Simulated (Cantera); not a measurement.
An adiabatic, constant-pressure homogeneous reactor starts with C2H4 : O2 : N2 = 1 : 3.75 : 14.1 (molar parts), equivalence ratio 0.80, at 1125 K and 0.987 atm. Integrator tolerance rtol = 1e-08.

Detailed kinetics in Cantera: GRI-Mech 3.0 (53 species, 325 reactions). GRI-Mech 3.0 was tuned for natural gas; its chemistry of ethylene as a main component is partial and can be far from experiment.

### Question
What does this change do: constant volume in place of constant pressure?

### Answer
| quantity | before | after |
|---|---|---|
| time of steepest temperature rise | 2.83 ms | 2.80 ms |
| temperature at 0.100 s | 2583 K | 2798 K |
| equilibrium temperature | 2583 K | 2798 K |
| x(C2H4) at 0.100 s | <1e-12 (gas-phase equilibrium <1e-12) | <1e-12 (gas-phase equilibrium <1e-12) |
| x(O2) at 0.100 s | 0.0419 (gas-phase equilibrium 0.0419) | 0.0430 (gas-phase equilibrium 0.0430) |
| x(NO) at 0.100 s | 0.0114 (gas-phase equilibrium 0.0114) | 0.0159 (gas-phase equilibrium 0.0159) |
| x(CH3) at 0.100 s | <1e-12 (gas-phase equilibrium <1e-12) | <1e-12 (gas-phase equilibrium <1e-12) |
| x(CH2O) at 0.100 s | 3.63e-11 (gas-phase equilibrium 3.63e-11) | 1.90e-10 (gas-phase equilibrium 1.90e-10) |
| x(OH) at 0.100 s | 0.0120 (gas-phase equilibrium 0.0120) | 0.0165 (gas-phase equilibrium 0.0165) |
